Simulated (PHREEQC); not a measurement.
PHREEQC input (Pitzer model, pitzer.dat):

```
SOLUTION 1
  temp 25
  units mol/kgw
  pH 7 charge
  C(4) 4.171
  K 8.2
  Na 0.071
END
```

Output (species under 1e-10 mol/kgw left out):

```
Initial solution 1.

-----------------------------Solution composition------------------------------

	Elements           Molality       Moles

	C(4)              4.171e+00   4.171e+00
	K                 8.200e+00   8.200e+00
	Na                7.100e-02   7.100e-02

----------------------------Description of solution----------------------------

                                       pH  =  11.984      Charge balance
                                       pe  =   4.000
    Specific Conductance (µS/cm,  25°C)  = 135903
                        Density (g/cm³)  =   1.31522
                               Volume (L)  =   1.19572
                        Activity of water  =   0.757
                 Ionic strength (mol/kgw)  =   1.237e+01
                       Mass of water (kg)  =   1.000e+00
                 Total alkalinity (eq/kg)  =   8.271e+00
                       Total CO2 (mol/kg)  =   4.171e+00
                       Temperature (°C)  =  25.00
                  Electrical balance (eq)  =  -1.519e-12
 Percent error, 100*(Cat-|An|)/(Cat+|An|)  =  -0.00
                               Iterations  =  19
                         Gamma iterations  =   5
                      Osmotic coefficient  =   1.24061
                         Density of water  =   0.99704
                                  Total H  = 1.110854e+02
                                  Total O  = 6.802020e+01

----------------------------Distribution of species----------------------------

                                                    MacInnes  MacInnes
                                MacInnes       Log       Log       Log    mole V
   Species          Molality    Activity  Molality  Activity     Gamma  cm³/mol

   OH-             9.786e-04   7.392e-03    -3.009    -2.131     0.878     12.66
   H2O             5.551e+01   7.572e-01     1.744    -0.121     0.000     18.07
C(4)          4.171e+00
   CO3-2           4.099e+00   1.279e+00     0.613     0.107    -0.506     16.37
   HCO3-           7.198e-02   2.897e-02    -1.143    -1.538    -0.395     48.49
   CO2             3.728e-08   8.708e-08    -7.429    -7.060     0.368     34.43
K             8.200e+00
   K+              8.200e+00   4.389e+00     0.914     0.642    -0.271     14.87
Na            7.100e-02
   Na+             7.100e-02   1.597e-02    -1.149    -1.797    -0.648      2.42

------------------------------Saturation indices-------------------------------

  Phase               SI** log IAP   log K(298 K,   1 atm)

  CO2(g)           -5.59     -7.06   -1.47  CO2
  H2O(g)           -1.62     -0.12    1.50  H2O
  Kalicinite       -1.29    -11.23   -9.94  KHCO3
  Nahcolite        -2.93    -13.67  -10.74  NaHCO3
  Natron           -3.87     -4.69   -0.82  Na2CO3:10H2O
  Trona            -6.02    -17.40  -11.38  Na3H(CO3)2:2H2O

**For a gas, SI = log10(fugacity). Fugacity = pressure * phi / 1 atm.
  For ideal gases, phi = 1.
```

No solid was allowed to form. Species that the database lacks are ignored. In brines, pH and single-ion activities rest on the MacInnes convention. Rows of some solids may be left out of the saturation table. The pe isn't typed and stays at its default of 4, so the indices of metals, sulfur and redox gases mean little.
